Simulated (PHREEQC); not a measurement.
PHREEQC input (ion-association model, wateq4f.dat):

```
SOLUTION 1
  temp 65
  units mol/kgw
  pH 7 charge
  Cl 0.0214
  Ni 0.0042
  K 0.013
  S(6) 0.0003
  Mn(2) 0.0003
END
```

Output (species under 1e-10 mol/kgw left out):

```
Initial solution 1.

-----------------------------Solution composition------------------------------

	Elements           Molality       Moles

	Cl                2.140e-02   2.140e-02
	K                 1.300e-02   1.300e-02
	Mn(2)             3.000e-04   3.000e-04
	Ni                4.200e-03   4.200e-03
	S(6)              3.000e-04   3.000e-04

----------------------------Description of solution----------------------------

                                       pH  =   5.723      Charge balance
                                       pe  =   4.000
                        Activity of water  =   0.999
                 Ionic strength (mol/kgw)  =   2.623e-02
                       Mass of water (kg)  =   1.000e+00
                 Total alkalinity (eq/kg)  =   2.150e-13
                       Temperature (°C)  =  65.00
                  Electrical balance (eq)  =   2.254e-11
 Percent error, 100*(Cat-|An|)/(Cat+|An|)  =   0.00
                               Iterations  =   5
                                  Total H  = 1.110124e+02
                                  Total O  = 5.550742e+01

----------------------------Distribution of species----------------------------

                                               Log       Log       Log    mole V
   Species          Molality    Activity  Molality  Activity     Gamma  cm³/mol

   H+              2.173e-06   1.892e-06    -5.663    -5.723    -0.060      0.00
   OH-             7.557e-08   6.357e-08    -7.122    -7.197    -0.075     (0)
   H2O             5.551e+01   9.993e-01     1.744    -0.000     0.000     18.37
Cl            2.140e-02
   Cl-             2.127e-02   1.790e-02    -1.672    -1.747    -0.075     (0)
   NiCl+           1.096e-04   9.269e-05    -3.960    -4.033    -0.073     (0)
   MnCl+           1.295e-05   1.102e-05    -4.888    -4.958    -0.070     (0)
   NiCl2           5.989e-06   6.026e-06    -5.223    -5.220     0.003     (0)
   MnCl2           8.559e-08   8.611e-08    -7.068    -7.065     0.003     (0)
   MnCl3-          4.992e-10   4.246e-10    -9.302    -9.372    -0.070     (0)
K             1.300e-02
   K+              1.298e-02   1.093e-02    -1.887    -1.961    -0.075     (0)
   KSO4-           1.868e-05   1.593e-05    -4.729    -4.798    -0.069     (0)
Mn(2)         3.000e-04
   Mn+2            2.811e-04   1.511e-04    -3.551    -3.821    -0.270     (0)
   MnCl+           1.295e-05   1.102e-05    -4.888    -4.958    -0.070     (0)
   MnSO4           5.866e-06   5.902e-06    -5.232    -5.229     0.003     (0)
   MnCl2           8.559e-08   8.611e-08    -7.068    -7.065     0.003     (0)
   MnOH+           4.273e-08   3.634e-08    -7.369    -7.440    -0.070     (0)
   MnCl3-          4.992e-10   4.246e-10    -9.302    -9.372    -0.070     (0)
Ni            4.200e-03
   Ni+2            4.022e-03   2.061e-03    -2.396    -2.686    -0.290     (0)
   NiCl+           1.096e-04   9.269e-05    -3.960    -4.033    -0.073     (0)
   NiSO4           6.066e-05   6.103e-05    -4.217    -4.214     0.003     (0)
   NiCl2           5.989e-06   6.026e-06    -5.223    -5.220     0.003     (0)
   NiOH+           2.120e-06   1.794e-06    -5.674    -5.746    -0.073     (0)
   Ni(SO4)2-2      5.293e-10   2.713e-10    -9.276    -9.567    -0.290     (0)
S(6)          3.000e-04
   SO4-2           2.147e-04   1.121e-04    -3.668    -3.950    -0.282     (0)
   NiSO4           6.066e-05   6.103e-05    -4.217    -4.214     0.003     (0)
   KSO4-           1.868e-05   1.593e-05    -4.729    -4.798    -0.069     (0)
   MnSO4           5.866e-06   5.902e-06    -5.232    -5.229     0.003     (0)
   HSO4-           6.557e-08   5.558e-08    -7.183    -7.255    -0.072     (0)
   Ni(SO4)2-2      5.293e-10   2.713e-10    -9.276    -9.567    -0.290     (0)

------------------------------Saturation indices-------------------------------

  Phase               SI** log IAP   log K(338 K,   1 atm)

  Birnessite      -16.53     27.07   43.60  MnO2
  Bunsenite        -1.62      8.76   10.38  NiO
  H2(g)           -19.45    -22.75   -3.30  H2
  H2O(g)           -0.60     -0.00    0.60  H2O
  Hausmannite      -9.98     42.32   52.30  Mn3O4
  Manganite        -7.99     17.35   25.34  MnOOH
  MnCl2:4H2O      -11.53     -7.32    4.22  MnCl2:4H2O
  MnSO4            -9.10     -7.77    1.33  MnSO4
  Morenosite       -4.53     -6.64   -2.11  NiSO4:7H2O
  Ni(OH)2          -4.68      8.76   13.44  Ni(OH)2
  Ni4(OH)6SO4     -12.36     19.64   32.00  Ni4(OH)6SO4
  Nsutite         -15.49     27.07   42.56  MnO2
  O2(g)           -32.42    -35.50   -3.08  O2
  Pyrochroite      -7.58      7.62   15.20  Mn(OH)2
  Pyrolusite       -8.66     27.07   35.73  MnO2
  Retgersite       -4.69     -6.64   -1.94  NiSO4:6H2O

**For a gas, SI = log10(fugacity). Fugacity = pressure * phi / 1 atm.
  For ideal gases, phi = 1.
```

Precipitation was switched off in this run. Species that the database lacks are ignored. Away from 25 °C the constants follow the database's enthalpies or fits; those with neither stay at their 25 °C values. Rows of some solids may be left out of the saturation table. The pe isn't typed and stays at its default of 4, so the indices of metals, sulfur and redox gases mean little. Solids whose constants lack an enthalpy keep their 25 °C log K in the table.
